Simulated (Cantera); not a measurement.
Metals in furnace atmospheres: Cu + NH3 + CO

Feed: 1 mol Cu, 1.3 mol NH3, 98 mol CO, at 1175 °C.

Cantera equilibrium calculation (NASA polynomials, part measured and part estimated; ideal gas, pure solids and liquids). Candidate condensed phases: C, C6H6, C7H8, C8H18, Cu, CuO, Cu(OH)2, Cu2O, H2O; 139 gas species. Equilibrium is a limit: real reactors are often held back by kinetics, nucleation or transport.

```csv
P (Pa),log p CO,log p CO2,log p H2,log p Cu,n Cu(l),n C(graphite)
10,-4.02,-10.06,-5.72,-6.01,0,0
82,-3.10,-8.68,-4.80,-5.48,0.591,0
670,-2.19,-7.31,-3.89,-5.48,0.950,0
5500,-1.27,-5.51,-2.97,-5.48,0.994,0
45000,-0.36,-3.69,-2.06,-5.48,0.999,0.0471
370000,0.56,-1.86,-1.15,-5.48,1.000,0.389
3000000,1.45,-0.07,-0.25,-5.48,1.000,2.92
```
log p: log10 of the partial pressure in bar; n: condensed amount in mol.

At 10.0 Pa nothing is condensed. From 82.0 Pa to 5500 Pa the condensed part is Cu(l). From 45000 Pa to 3000000 Pa the condensed part is C(graphite) + Cu(l). The main Cu-bearing gas is Cu throughout.
